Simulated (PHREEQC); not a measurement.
Part of a PHREEQC output (ion-association model, wateq4f.dat) (species under 1e-09 mol/kgw left out):

```
Initial solution 1.

-----------------------------Solution composition------------------------------

	Elements           Molality       Moles

	F                 1.332e-01   1.332e-01
	K                 3.200e-03   3.200e-03

----------------------------Description of solution----------------------------

                                       pH  =   2.137      Charge balance
                                       pe  =   4.000
                        Activity of water  =   0.998
                 Ionic strength (mol/kgw)  =   1.123e-02
                       Mass of water (kg)  =   1.000e+00
                 Total alkalinity (eq/kg)  =  -1.300e-01
                       Temperature (°C)  =  25.00
                  Electrical balance (eq)  =  -2.454e-14
 Percent error, 100*(Cat-|An|)/(Cat+|An|)  =  -0.00
                               Iterations  =   9
                                  Total H  = 1.111424e+02
                                  Total O  = 5.550622e+01

----------------------------Distribution of species----------------------------

                                               Log       Log       Log    mole V
   Species          Molality    Activity  Molality  Activity     Gamma  cm³/mol

   H+              8.026e-03   7.301e-03    -2.095    -2.137    -0.041      0.00
   H2O             5.551e+01   9.979e-01     1.744    -0.001     0.000     18.07
F             1.332e-01
   HF              8.314e-02   8.335e-02    -1.080    -1.079     0.001     (0)
   H2F2            1.806e-02   1.811e-02    -1.743    -1.742     0.001     (0)
   F-              8.506e-03   7.613e-03    -2.070    -2.118    -0.048     (0)
   HF2-            2.720e-03   2.435e-03    -2.565    -2.614    -0.048     (0)
K             3.200e-03
   K+              3.200e-03   2.865e-03    -2.495    -2.543    -0.048     (0)

------------------------------Saturation indices-------------------------------

  Phase               SI** log IAP   log K(298 K,   1 atm)

  H2(g)           -12.27    -15.42   -3.15  H2
  H2O(g)           -1.51     -0.00    1.51  H2O
  O2(g)           -58.64    -61.54   -2.89  O2

**For a gas, SI = log10(fugacity). Fugacity = pressure * phi / 1 atm.
  For ideal gases, phi = 1.
```

### Question
What share of the F does its main species hold, and what mean charge does dissolved F carry?

### Answer
HF holds 62 % of the F; over all its species the charge per F is -0.08.

This is a speciation only: nothing precipitates in the calculation. wateq4f.dat counts part of the HF as a dimer, H2F2, which phreeqc.dat doesn't know; its constant is uncertain. Rows of some solids may be left out of the saturation table. The pe isn't typed and stays at its default of 4, so the indices of metals, sulfur and redox gases mean little.
